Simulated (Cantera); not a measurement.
Cantera run:

```python
import numpy as np
import cantera as ct

gas_names = """
    O2 N2
""".split()
cond_names = """
    V(cr) VN(s) VO(s) V2O3(s) V2O4(II) V2O5(L)
""".split()


# ... load() reads the species with a 1 bar reference pressure and builds the phases ...
species = {s.name: s for s in load("nasa_gas.yaml", gas_names) + load("nasa_condensed.yaml", cond_names)}
T = 1225
g = {n: (s.thermo.h(T) - T * s.thermo.s(T)) / (ct.gas_constant * T * np.log(10)) for n, s in species.items()}
valid = cond_names  # the entries whose range holds T


def stable(la, lb):
    # potentials (over RT ln 10) of the two non-metals from log10 p(O2) and log10 p(N2) in bar
    mu = {}
    mu["O"] = (g["O2"] + la) / 2
    mu["N"] = (g["N2"] + lb) / 2
    cost = {}
    for n in valid:
        c = species[n].composition
        cost[n] = (g[n] - sum(c.get(e, 0) * m for e, m in mu.items())) / c["V"]
    return min(cost, key=cost.get)


results = []
for lb in [1, -0.5, -1.9, -3.4, -4.8, -6.3, -7.7, -9.2, -10.6, -12.1, -13.5, -15]:
    row = [stable(la, lb) for la in [-19, -17.8, -16.6, -15.4, -14.2, -13.1, -11.9, -10.7, -9.5, -8.3, -7.1, -5.9, -4.8, -3.6, -2.4, -1.2, 0]]
    results.append(row)
    print(f"{lb:6.1f}  " + " ".join(f"{valid.index(n):x}" for n in row))
print("key: " + ", ".join(f"{i:x} {n}" for i, n in enumerate(valid)))
```

Result:

```
   1.0  1 3 3 3 3 3 3 3 4 4 4 4 4 4 5 5 5
  -0.5  3 3 3 3 3 3 3 3 4 4 4 4 4 4 5 5 5
  -1.9  3 3 3 3 3 3 3 3 4 4 4 4 4 4 5 5 5
  -3.4  3 3 3 3 3 3 3 3 4 4 4 4 4 4 5 5 5
  -4.8  3 3 3 3 3 3 3 3 4 4 4 4 4 4 5 5 5
  -6.3  3 3 3 3 3 3 3 3 4 4 4 4 4 4 5 5 5
  -7.7  3 3 3 3 3 3 3 3 4 4 4 4 4 4 5 5 5
  -9.2  3 3 3 3 3 3 3 3 4 4 4 4 4 4 5 5 5
 -10.6  3 3 3 3 3 3 3 3 4 4 4 4 4 4 5 5 5
 -12.1  3 3 3 3 3 3 3 3 4 4 4 4 4 4 5 5 5
 -13.5  3 3 3 3 3 3 3 3 4 4 4 4 4 4 5 5 5
 -15.0  3 3 3 3 3 3 3 3 4 4 4 4 4 4 5 5 5
key: 0 V(cr), 1 VN(s), 2 VO(s), 3 V2O3(s), 4 V2O4(II), 5 V2O5(L)
```

Standard-state values (1 bar) from the NASA 1993 polynomials, evaluated with Cantera. VN, VO: taken at fixed stoichiometry. Not in the tables: V3O5 to V6O13, V2N.
